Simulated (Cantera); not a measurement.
Input (Python, Cantera):

```python
import numpy as np
import cantera as ct

gas = ct.Solution("gri30.yaml")
gas.TPX = 523, 51000, {'C2H6': 1, 'O2': 3.89, 'N2': 14.6}
flame = ct.FreeFlame(gas, width=0.064)
flame.set_refine_criteria(ratio=3, slope=0.08, curve=0.16)
flame.transport_model = "mixture-averaged"
flame.solve(loglevel=0, auto=True)
flame.transport_model = "multicomponent"
flame.soret_enabled = False
flame.solve(loglevel=0, refine_grid=True)
z, T = flame.grid, flame.T
thick = (T[-1] - T[0]) / np.gradient(T, z).max()
show = ['C2H6', 'O2', 'H2O2', 'C2H4', 'C2H2', 'NO']
print(f"laminar burning velocity  {flame.velocity[0] * 100:.3f} cm/s")
print(f"burnt temperature         {T[-1]:.1f} K")
print(f"thermal thickness         {thick * 1e3:.4f} mm")
print(f"grid points               {len(z)}")
z0 = z[flame.heat_release_rate.argmax()]
print(f"{'z/mm':>9s}{'T/K':>9s}{'u/(m/s)':>9s}" + "".join(f"{s:>11s}" for s in show))
rows = []
for k in (-3, -2, -1.5, -1, -0.5, -0.25, 0, 0.25, 0.5, 1, 2, 4, 8):
    zz = z0 + k * thick
    rows.append([k * thick, np.interp(zz, z, T), np.interp(zz, z, flame.velocity),
                 *(np.interp(zz, z, flame.X[gas.species_index(s)]) for s in show)])
    print(f"{rows[-1][0] * 1e3:9.3f}{rows[-1][1]:9.1f}{rows[-1][2]:9.3f}" + "".join(f"{x:11.3e}" for x in rows[-1][3:]))
```

Result:

```
laminar burning velocity  114.246 cm/s
burnt temperature         2290.6 K
thermal thickness         0.5834 mm
grid points               154
     z/mm      T/K  u/(m/s)       C2H6         O2       H2O2       C2H4       C2H2         NO
   -1.750    523.1    1.144  5.127e-02  1.994e-01  3.126e-08  2.132e-07  1.014e-08  9.483e-11
   -1.167    524.5    1.148  5.119e-02  1.990e-01  3.974e-07  3.660e-06  1.683e-07  1.234e-09
   -0.875    529.6    1.162  5.105e-02  1.982e-01  1.779e-06  1.998e-05  8.999e-07  5.742e-09
   -0.583    568.5    1.254  5.024e-02  1.942e-01  1.128e-05  2.097e-04  9.172e-06  5.088e-08
   -0.292    893.1    2.012  3.900e-02  1.651e-01  4.368e-05  2.584e-03  1.391e-04  8.430e-07
   -0.146   1288.4    2.963  1.895e-02  1.268e-01  3.198e-05  4.704e-03  4.104e-04  2.380e-06
    0.000   1679.0    3.931  1.634e-03  8.117e-02  2.166e-06  2.532e-03  6.893e-04  5.185e-06
    0.146   1831.4    4.299  7.785e-06  5.405e-02  2.842e-07  1.560e-04  1.292e-04  8.940e-06
    0.292   1869.2    4.374  8.112e-09  4.377e-02  2.176e-07  3.098e-06  4.549e-06  1.163e-05
    0.583   1911.3    4.445  7.452e-14  3.758e-02  1.944e-07  1.919e-09  4.658e-09  1.476e-05
    1.167   1966.9    4.550  3.228e-17  3.428e-02  1.572e-07  5.319e-14  2.009e-13  1.953e-05
    2.334   2037.7    4.691  4.525e-18  3.193e-02  1.190e-07  3.658e-17  7.001e-17  2.831e-05
    4.667   2118.3    4.851  7.703e-18  2.933e-02  8.783e-08  6.952e-17  1.325e-16  4.546e-05
```

Computed with Cantera and GRI-Mech 3.0 (53 species, 325 reactions). Burning velocities carry a grid error of a few per cent, more on coarse grids.
